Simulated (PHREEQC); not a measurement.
PHREEQC input (ion-association model, wateq4f.dat):

```
SOLUTION_SPECIES
  PO4-3 + 3H+ = H3PO4  # constants of phreeqc.dat
    -log_k 21.721
    -delta_h -10.1 kJ
SOLUTION 1
  temp 5
  units mol/kgw
  pH 7 charge
  F 0.1375
  N(-3) 0.068
  P 0.16
END
```

Output (species under 1e-08 mol/kgw left out):

```
Initial solution 1.

-----------------------------Solution composition------------------------------

	Elements           Molality       Moles

	F                 1.375e-01   1.375e-01
	N(-3)             6.800e-02   6.800e-02
	P                 1.600e-01   1.600e-01

----------------------------Description of solution----------------------------

                                       pH  =   1.896      Charge balance
                                       pe  =   4.000
                        Activity of water  =   0.994
                 Ionic strength (mol/kgw)  =   8.319e-02
                       Mass of water (kg)  =   1.000e+00
                 Total alkalinity (eq/kg)  =  -2.295e-01
                       Temperature (°C)  =   5.00
                  Electrical balance (eq)  =  -2.789e-13
 Percent error, 100*(Cat-|An|)/(Cat+|An|)  =  -0.00
                               Iterations  =   9
                                  Total H  = 1.118339e+02
                                  Total O  = 5.614622e+01

----------------------------Distribution of species----------------------------

                                               Log       Log       Log    mole V
   Species          Molality    Activity  Molality  Activity     Gamma  cm³/mol

   H+              1.519e-02   1.272e-02    -1.818    -1.896    -0.077      0.00
   H2O             5.551e+01   9.940e-01     1.744    -0.003     0.000     18.02
F             1.375e-01
   HF              7.221e-02   7.360e-02    -1.141    -1.133     0.008     (0)
   H2F2            2.756e-02   2.810e-02    -1.560    -1.551     0.008     (0)
   F-              6.970e-03   5.444e-03    -2.157    -2.264    -0.107     (0)
   HF2-            1.599e-03   1.249e-03    -2.796    -2.904    -0.107     (0)
N(-3)         6.800e-02
   NH4+            6.800e-02   5.423e-02    -1.167    -1.266    -0.098     (0)
P             1.600e-01
   H3PO4           8.538e-02   8.703e-02    -1.069    -1.060     0.008     (0)
   H2PO4-          7.462e-02   6.002e-02    -1.127    -1.222    -0.095     (0)
   HPO4-2          6.351e-07   2.598e-07    -6.197    -6.585    -0.388     (0)

------------------------------Saturation indices-------------------------------

  Phase               SI** log IAP   log K(278 K,   1 atm)

  H2(g)           -11.79    -14.85   -3.06  H2
  H2O(g)           -2.07     -0.00    2.06  H2O
  NH3(g)          -11.47     -9.27    2.20  NH3
  O2(g)           -66.89    -69.61   -2.71  O2

**For a gas, SI = log10(fugacity). Fugacity = pressure * phi / 1 atm.
  For ideal gases, phi = 1.
```

Precipitation was switched off in this run. Complexes and solids missing from the database can't appear. wateq4f.dat counts part of the HF as a dimer, H2F2, which phreeqc.dat doesn't know; its constant is uncertain. H3PO4, which wateq4f.dat lacks, is added to it with the constant of phreeqc.dat. At this temperature some constants are extrapolated from 25 °C, and those without enthalpy data are left unchanged. Rows of some solids may be left out of the saturation table. The pe isn't typed and stays at its default of 4, so the indices of metals, sulfur and redox gases mean little. Solids whose constants lack an enthalpy keep their 25 °C log K in the table.
